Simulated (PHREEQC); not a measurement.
Spent oxide etchant with arsenic or selenium liquor (model solution)

Solution A (0.0024 mol/kgw HF, 8.2e-05 mol/kgw H2SiF6 and 0.0059 mol/kgw H3AsO4) is mixed with solution B (0.0051 mol Na2HAsO4, 3.3e-05 mol NaOH and 0.00019 mol CaCl2 per kg of water) at 20 °C; shares are by mass of water, 1 kg in all. Oxygen is held at 0.21 atm. CO2 from the air is kept out. Only these solids could form: Fluorite, Portlandite, SiO2(a), Ca3(AsO4)2:4w, Halite.

The series has 21 steps of share of solution B, from 0 to 1.

Model: ion-association model, wateq4f.dat, run in PHREEQC.

Question: Which solids form, in which order, and at which step of the series does each first stand?

Answer: Fluorite from share of solution B = 0.45 (pH 3.05), last present at share of solution B = 0.8.

Question: Between which two steps does the pH jump most, and from what to what?

Answer: Between share of solution B = 0.6 and 0.65: from 3.85 to 5.77.

SiF6-2 is the database's only silicon fluoride. The database has no arsenate complexes of Ca.
